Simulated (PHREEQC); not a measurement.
PHREEQC input (ion-association model, phreeqc.dat):

```
SOLUTION 1
  temp 20
  units mol/kgw
  pH 7 charge
  Br 0.068
  K 0.068
  Cl 0.0022
  Na 0.0022
  S(6) 0.0075
  Fe(3) 0.005
END
```

Output (species under 1e-08 mol/kgw left out):

```
Initial solution 1.

-----------------------------Solution composition------------------------------

	Elements           Molality       Moles

	Br                6.800e-02   6.800e-02
	Cl                2.200e-03   2.200e-03
	Fe(3)             5.000e-03   5.000e-03
	K                 6.800e-02   6.800e-02
	Na                2.200e-03   2.200e-03
	S(6)              7.500e-03   7.500e-03

----------------------------Description of solution----------------------------

                                       pH  =   2.845      Charge balance
                                       pe  =   4.000
    Specific Conductance (µS/cm,  20°C)  = 8631
                        Density (g/cm³)  =   1.00503
                               Volume (L)  =   1.00421
                        Activity of water  =   0.997
                 Ionic strength (mol/kgw)  =   8.829e-02
                       Mass of water (kg)  =   1.000e+00
                 Total alkalinity (eq/kg)  =  -1.000e-02
                       Temperature (°C)  =  20.00
                  Electrical balance (eq)  =   1.920e-11
 Percent error, 100*(Cat-|An|)/(Cat+|An|)  =   0.00
                               Iterations  =  10
                                  Total H  = 1.110164e+02
                                  Total O  = 5.553820e+01

----------------------------Distribution of species----------------------------

                                               Log       Log       Log    mole V
   Species          Molality    Activity  Molality  Activity     Gamma  cm³/mol

   H+              1.716e-03   1.427e-03    -2.765    -2.845    -0.080      0.00
   H2O             5.551e+01   9.974e-01     1.744    -0.001     0.000     18.05
Br            6.800e-02
   Br-             6.800e-02   5.202e-02    -1.167    -1.284    -0.116     24.54
Cl            2.200e-03
   Cl-             2.186e-03   1.699e-03    -2.660    -2.770    -0.110     18.14
   FeCl+2          1.380e-05   5.439e-06    -4.860    -5.264    -0.404     (0)
   FeCl2+          6.120e-08   4.849e-08    -7.213    -7.314    -0.101     (0)
Fe(3)         5.000e-03
   FeSO4+          2.405e-03   1.906e-03    -2.619    -2.720    -0.101     (0)
   FeOH+2          1.057e-03   4.166e-04    -2.976    -3.380    -0.404     (0)
   Fe+3            6.550e-04   1.246e-04    -3.184    -3.905    -0.721     (0)
   Fe2(OH)2+4      2.512e-04   5.764e-06    -3.600    -5.239    -1.639     (0)
   Fe(OH)2+        9.973e-05   7.949e-05    -4.001    -4.100    -0.098     (0)
   Fe(SO4)2-       8.082e-05   6.383e-05    -4.092    -4.195    -0.102     (0)
   Fe3(OH)4+5      5.575e-05   1.531e-07    -4.254    -6.815    -2.561     (0)
   FeHSO4+2        1.882e-05   7.326e-06    -4.725    -5.135    -0.410     (0)
   FeCl+2          1.380e-05   5.439e-06    -4.860    -5.264    -0.404     (0)
   FeCl2+          6.120e-08   4.849e-08    -7.213    -7.314    -0.101     (0)
K             6.800e-02
   K+              6.734e-02   5.218e-02    -1.172    -1.282    -0.111      9.05
   KSO4-           6.574e-04   5.240e-04    -3.182    -3.281    -0.098     34.20
Na            2.200e-03
   Na+             2.184e-03   1.733e-03    -2.661    -2.761    -0.100     -1.39
   NaSO4-          1.648e-05   1.313e-05    -4.783    -4.882    -0.098     16.22
S(6)          7.500e-03
   SO4-2           3.994e-03   1.562e-03    -2.399    -2.806    -0.408     14.75
   FeSO4+          2.405e-03   1.906e-03    -2.619    -2.720    -0.101     (0)
   KSO4-           6.574e-04   5.240e-04    -3.182    -3.281    -0.098     34.20
   HSO4-           2.466e-04   1.948e-04    -3.608    -3.711    -0.102     40.14
   Fe(SO4)2-       8.082e-05   6.383e-05    -4.092    -4.195    -0.102     (0)
   FeHSO4+2        1.882e-05   7.326e-06    -4.725    -5.135    -0.410     (0)
   NaSO4-          1.648e-05   1.313e-05    -4.783    -4.882    -0.098     16.22

------------------------------Saturation indices-------------------------------

  Phase               SI** log IAP   log K(293 K,   1 atm)

  Fe(OH)3(a)       -0.26      4.63    4.89  Fe(OH)3
  Goethite          5.45      4.63   -0.82  FeOOH
  H2(g)           -13.73    -16.82   -3.09  H2
  H2O(g)           -1.63     -0.00    1.63  H2O
  Halite           -7.10     -5.53    1.57  NaCl
  Hematite         12.88      9.26   -3.62  Fe2O3
  Jarosite-K        7.28     -1.54   -8.82  KFe3(SO4)2(OH)6
  O2(g)           -57.53    -60.39   -2.85  O2
  Sylvite          -4.93     -4.05    0.87  KCl

**For a gas, SI = log10(fugacity). Fugacity = pressure * phi / 1 atm.
  For ideal gases, phi = 1.
```

Precipitation was switched off in this run. Examples of supersaturated solids here: Jarosite-K, Hematite (slow to form). Others may be too. Rows of some solids may be left out of the saturation table. The pe isn't typed and stays at its default of 4, so the indices of metals, sulfur and redox gases mean little. The printed conductance leaves out ions that have no diffusion coefficient in the database.
